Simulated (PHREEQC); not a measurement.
PHREEQC input (ion-association model, phreeqc.dat):

```
SOLUTION_MASTER_SPECIES
  Amm  AmmH+  0  AmmH  17.031  # ammonia with no redox link, constants of NH4+
SOLUTION_SPECIES
  AmmH+ = AmmH+
    -log_k 0
    -gamma 2.5 0
    -dw 1.98e-9
  AmmH+ = Amm + H+
    -log_k -9.252
    -delta_h 12.48 kcal
    -analytic 0.6322 -0.001225 -2835.76
    -dw 2.28e-9
  AmmH+ + SO4-2 = AmmHSO4-
    -log_k 1.11
PHASES
  Amm(g)
    Amm = Amm
    -log_k 1.7966
    -analytic -18.758 3.3670e-4 2.5113e3 4.8619 39.192
    -T_c 405.6
    -P_c 111.3
    -Omega 0.25
EXCHANGE_SPECIES
  AmmH+ + X- = AmmHX
    -log_k 0.6
    -gamma 2.5 0
    -delta_h -2.4
SOLUTION 1
  temp 25
  units mmol/kgw
  pH 7 charge
  Cl 4.2
  Sr 2.1
  S(6) 0.3
  Na 0.6
  Si 0.0003
SOLUTION 2
  temp 25
  units mmol/kgw
  pH 7 charge
  S(6) 18
  Amm 36
END
SELECTED_OUTPUT 1
  -reset false
  -pH true
  -pe true
  -ionic_strength true
  -water true
  -totals Amm Cl Na S Si Sr S(-2) S(6)
  -molalities H+ Na+ Sr+2 H4SiO4 Cl- SO4-2 OH- O2 HSO4- S-2
    HS- H2S NaOH NaSO4- H3SiO4- H2SiO4-2 SrOH+ SrSO4 AmmH+ Amm
    AmmHSO4-
  -equilibrium_phases Celestite SiO2(a) Halite
PRINT
  -reset false
MIX 1
  1 1
  2 0
EQUILIBRIUM_PHASES 1
  Celestite 0 0
  SiO2(a) 0 0
  Halite 0 0
  O2(g) -0.68 10
END
# ... the last block is repeated for the other 20 points of share of solution B
```

Selected output (columns that matter, 21 of 21 rows; share of solution B added in front):

```
share of solution B	pH	mu	Amm	Cl	Na	S	Si	Sr	m_H+	m_Na+	m_Sr+2	m_H4SiO4	m_Cl-	Celestite
0	6.9958	0.0068634	0	0.0042	0.0006	0.00025884	3e-07	0.0020588	1.0918e-07	0.00059954	0.002016	2.9952e-07	0.0042	4.1162e-05
0.05	6.0338	0.0062515	0.0018	0.00399	0.00057	0.00040904	2.85e-07	0.001219	9.9749e-07	0.00056926	0.0011762	2.8495e-07	0.00399	0.00077596
0.1	5.8916	0.0065999	0.0036	0.00378	0.00054	0.00080559	2.7e-07	0.00062559	1.3862e-06	0.00053858	0.0005828	2.6997e-07	0.00378	0.0012644
0.15	5.818	0.0082325	0.0054	0.00357	0.00051	0.0015358	2.55e-07	0.00036579	1.6538e-06	0.00050751	0.00032301	2.5497e-07	0.00357	0.0014192
0.2	5.7712	0.010451	0.0072	0.00336	0.00048	0.0024246	2.4e-07	0.00026462	1.8572e-06	0.00047646	0.00022186	2.3998e-07	0.00336	0.0014154
0.25	5.7373	0.012839	0.009	0.00315	0.00045	0.0033659	2.25e-07	0.00021585	2.023e-06	0.0004456	0.00017312	2.2498e-07	0.00315	0.0013591
0.3	5.711	0.015277	0.0108	0.00294	0.00042	0.0043277	2.1e-07	0.00018767	2.1636e-06	0.00041495	0.00014496	2.0998e-07	0.00294	0.0012823
0.35	5.6896	0.017723	0.0126	0.00273	0.00039	0.0052993	1.95e-07	0.00016933	2.2861e-06	0.00038448	0.00012665	1.9498e-07	0.00273	0.0011957
0.4	5.6717	0.020165	0.0144	0.00252	0.00036	0.0062764	1.8e-07	0.00015642	2.3948e-06	0.00035419	0.00011376	1.7999e-07	0.00252	0.0011036
0.45	5.6564	0.022596	0.0162	0.00231	0.00033	0.0072568	1.65e-07	0.00014682	2.4927e-06	0.00032405	0.00010418	1.6499e-07	0.00231	0.0010082
0.5	5.6431	0.025013	0.018	0.0021	0.0003	0.0082394	1.5e-07	0.00013937	2.5817e-06	0.00029406	9.6752e-05	1.4999e-07	0.0021	0.00091063
0.55	5.6313	0.027415	0.0198	0.00189	0.00027	0.0092234	1.35e-07	0.0001334	2.6633e-06	0.0002642	9.0813e-05	1.3499e-07	0.00189	0.0008116
0.6	5.6207	0.029801	0.0216	0.00168	0.00024	0.010209	1.2e-07	0.00012851	2.7388e-06	0.00023445	8.5944e-05	1.1999e-07	0.00168	0.00071149
0.65	5.6112	0.032173	0.0234	0.00147	0.00021	0.011194	1.05e-07	0.00012442	2.8091e-06	0.00020482	8.1873e-05	1.0499e-07	0.00147	0.00061058
0.7	5.6026	0.03453	0.0252	0.00126	0.00018	0.012181	9e-08	0.00012093	2.8747e-06	0.0001753	7.8411e-05	8.9994e-08	0.00126	0.00050907
0.75	5.5946	0.036873	0.027	0.00105	0.00015	0.013168	7.5e-08	0.00011793	2.9364e-06	0.00014587	7.5428e-05	7.4995e-08	0.00105	0.00040707
0.8	5.5874	0.039202	0.0288	0.00084	0.00012	0.014155	6e-08	0.0001153	2.9946e-06	0.00011653	7.2826e-05	5.9996e-08	0.00084	0.0003047
0.85	5.5806	0.041518	0.0306	0.00063	9e-05	0.015143	4.5e-08	0.00011299	3.0496e-06	8.7277e-05	7.0535e-05	4.4997e-08	0.00063	0.00020201
0.9	5.5743	0.043822	0.0324	0.00042	6e-05	0.016131	3e-08	0.00011093	3.1019e-06	5.8108e-05	6.8498e-05	2.9998e-08	0.00042	9.9072e-05
0.95	5.5685	0.046103	0.0342	0.00021	3e-05	0.017115	1.5e-08	0.000105	3.1517e-06	2.9017e-05	6.4181e-05	1.4999e-08	0.00021	0
1	5.5625	0.048144	0.036	0	0	0.018	0	0	3.2015e-06	0	0	0	0	0
```

Species that the database lacks are ignored.
